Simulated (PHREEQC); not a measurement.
PHREEQC input (ion-association model, wateq4f.dat):

```
SOLUTION 1
  temp 55
  units mol/kgw
  pH 7 charge
  F 0.312
  N(-3) 0.036
  Si 0.04
END
```

Output (species under 1e-12 mol/kgw left out):

```
Initial solution 1.

-----------------------------Solution composition------------------------------

	Elements           Molality       Moles

	F                 3.120e-01   3.120e-01
	N(-3)             3.600e-02   3.600e-02
	Si                4.000e-02   4.000e-02

----------------------------Description of solution----------------------------

                                       pH  =   1.437      Charge balance
                                       pe  =   4.000
                        Activity of water  =   0.997
                 Ionic strength (mol/kgw)  =   1.212e-01
                       Mass of water (kg)  =   1.000e+00
                 Total alkalinity (eq/kg)  =  -2.760e-01
                       Temperature (°C)  =  55.00
                  Electrical balance (eq)  =  -1.276e-13
 Percent error, 100*(Cat-|An|)/(Cat+|An|)  =  -0.00
                               Iterations  =  14
                                  Total H  = 1.112724e+02
                                  Total O  = 5.550622e+01

----------------------------Distribution of species----------------------------

                                               Log       Log       Log    mole V
   Species          Molality    Activity  Molality  Activity     Gamma  cm³/mol

   H+              4.518e-02   3.656e-02    -1.345    -1.437    -0.092      0.00
   OH-             2.622e-12   1.927e-12   -11.581   -11.715    -0.134     (0)
   H2O             5.551e+01   9.968e-01     1.744    -0.001     0.000     18.28
F             3.120e-01
   HF              6.363e-02   6.543e-02    -1.196    -1.184     0.012     (0)
   SiF6-2          4.000e-02   1.337e-02    -1.398    -1.874    -0.476     (0)
   H2F2            3.466e-03   3.564e-03    -2.460    -2.448     0.012     (0)
   F-              9.176e-04   6.745e-04    -3.037    -3.171    -0.134     (0)
   HF2-            2.627e-04   1.931e-04    -3.580    -3.714    -0.134     (0)
N(-3)         3.600e-02
   NH4+            3.600e-02   2.732e-02    -1.444    -1.564    -0.120     (0)
   NH3             2.898e-09   2.898e-09    -8.538    -8.538     0.000     (0)
Si            4.000e-02
   SiF6-2          4.000e-02   1.337e-02    -1.398    -1.874    -0.476     (0)
   H4SiO4          6.199e-07   6.374e-07    -6.208    -6.196     0.012     (0)

------------------------------Saturation indices-------------------------------

  Phase               SI** log IAP   log K(328 K,   1 atm)

  Chalcedony       -2.96     -6.19   -3.23  SiO2
  Cristobalite     -2.97     -6.19   -3.22  SiO2
  H2(g)           -10.87    -14.14   -3.27  H2
  H2O(g)           -0.81     -0.00    0.80  H2O
  NH3(g)           -9.76     -8.54    1.22  NH3
  O2(g)           -52.25    -55.30   -3.05  O2
  Quartz           -2.61     -6.19   -3.58  SiO2
  Silicagel        -3.47     -6.19   -2.72  SiO2
  SiO2(a)          -3.71     -6.19   -2.49  SiO2

**For a gas, SI = log10(fugacity). Fugacity = pressure * phi / 1 atm.
  For ideal gases, phi = 1.
```

Precipitation was switched off in this run. Constants without temperature data keep their 25 °C values here. SiF6-2 is the database's only silicon fluoride. Rows of some solids may be left out of the saturation table. The pe isn't typed and stays at its default of 4, so the indices of metals, sulfur and redox gases mean little. Solids whose constants lack an enthalpy keep their 25 °C log K in the table.
